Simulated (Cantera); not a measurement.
Cantera run, input and output.

```python
import numpy as np
import cantera as ct

gas = ct.Solution("gri30.yaml")
gas.TPX = 1500, 270000, {'C2H4': 1, 'O2': 4.76, 'N2': 27.6}
reactor = ct.IdealGasReactor(gas, energy="on", clone=False)
net = ct.ReactorNet([reactor])
net.rtol, net.atol = 1e-08, 1e-16
show = ['C2H4', 'O2', 'CH2CO', 'C2H2', 'OH', 'CO2']
times = np.geomspace(5e-06, 3, 11)

steps = ct.SolutionArray(gas, extra=["t"])
rows = []
print(f"{'t/s':>10s}{'T/K':>9s}{'P/Pa':>11s}" + "".join(f"{s:>11s}" for s in show))
for t in times:
    while net.time < t:
        t_next = net.step()
        steps.append(gas.state, t=t_next)
    rows.append([np.interp(t, steps.t, y) for y in (steps.T, steps.P, *steps(*show).X.T)])
    print(f"{t:10.3e}{rows[-1][0]:9.1f}{rows[-1][1]:11.4g}" + "".join(f"{x:11.3e}" for x in rows[-1][2:]))
rate = np.gradient(steps.T, steps.t)
print("integrator steps:", len(steps.t))
if steps.T.max() > steps.T[0] + 200:
    print(f"time of steepest temperature rise: {steps.t[rate.argmax()]:.4e} s")
gas.TPX = 1500, 270000, {'C2H4': 1, 'O2': 4.76, 'N2': 27.6}
gas.equilibrate("UV")
print(f"equilibrium (UV): T = {gas.T:.1f} K  " + "  ".join(f"{s} {gas[s].X[0]:.3e}" for s in show))
```

Result:

```
       t/s      T/K       P/Pa       C2H4         O2      CH2CO       C2H2         OH        CO2
 5.000e-06   1500.0    2.7e+05  2.997e-02  1.427e-01  1.882e-07  2.352e-06  4.136e-08  2.507e-11
 1.891e-05   1787.4  3.279e+05  9.085e-03  1.125e-01  4.708e-03  1.677e-03  1.903e-03  1.902e-03
 7.155e-05   2595.8  4.731e+05  4.742e-26  5.433e-02  6.987e-19  1.085e-20  9.269e-03  4.755e-02
 2.707e-04   2652.8  4.818e+05  1.479e-26  5.262e-02  2.710e-19  6.043e-21  7.966e-03  5.131e-02
 1.024e-03   2643.9    4.8e+05  1.361e-26  5.045e-02  2.506e-19  5.465e-21  7.707e-03  5.146e-02
 3.873e-03   2631.8  4.777e+05  1.212e-26  4.753e-02  2.244e-19  4.746e-21  7.361e-03  5.166e-02
 1.465e-02   2629.4  4.772e+05  1.185e-26  4.696e-02  2.194e-19  4.613e-21  7.293e-03  5.170e-02
 5.542e-02   2629.4  4.772e+05  1.185e-26  4.696e-02  2.194e-19  4.613e-21  7.293e-03  5.170e-02
 2.096e-01   2629.4  4.772e+05  1.185e-26  4.696e-02  2.194e-19  4.613e-21  7.293e-03  5.170e-02
 7.931e-01   2629.4  4.772e+05  1.185e-26  4.696e-02  2.194e-19  4.613e-21  7.293e-03  5.170e-02
 3.000e+00   2629.4  4.772e+05  1.185e-26  4.696e-02  2.194e-19  4.613e-21  7.293e-03  5.170e-02
integrator steps: 1634
time of steepest temperature rise: 2.0087e-05 s
equilibrium (UV): T = 2629.4 K  C2H4 1.428e-26  O2 4.696e-02  CH2CO 2.728e-19  C2H2 5.133e-21  OH 7.293e-03  CO2 5.170e-02
```

Model: GRI-Mech 3.0 (53 species, 325 reactions), integrated in Cantera. GRI-Mech 3.0 was tuned for natural gas; its chemistry of ethylene as a main component is partial and can be far from experiment.
